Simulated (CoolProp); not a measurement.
A single-stage vapour-compression cycle with the fluid: evaporating at 231.15 K (dew point), condensing at 287.15 K (bubble point), superheat 0 K, subcooling 0 K, compressor efficiency 0.8, no pressure losses. The same conditions are run with several fluids, on thermodynamics alone (safety and materials aside).

The numbers come from the reference Helmholtz-energy equation of state of each fluid (hydrogen sulfide: Lemmon 2006; chlorine: Thol 2021; R13: Platzer 1990; R134a: Tillner-Roth 1994; trans-2-butene: Lemmon 2005; R1123: Akasaka 2020) in CoolProp. The equations of Platzer and Polt are older, rougher fits.

```
fluid             cooling COP  pressure ratio  discharge temperature (K)  refrigerating effect (kJ/kg)  volumetric capacity (kJ/m³)
----------------  -----------  --------------  -------------------------  ----------------------------  ---------------------------
hydrogen sulfide         2.57            6.46                      396.0                           408                         1780
chlorine                 2.62            8.11                      423.1                           238                          628
R13                      1.88            4.93                      310.9                          62.4                         2200
R134a                    2.58            10.3                      314.3                           154                          385
trans-2-butene           2.71            11.8                      314.9                           321                          131
R1123                    2.37            6.44                      316.4                           131                         1490
```
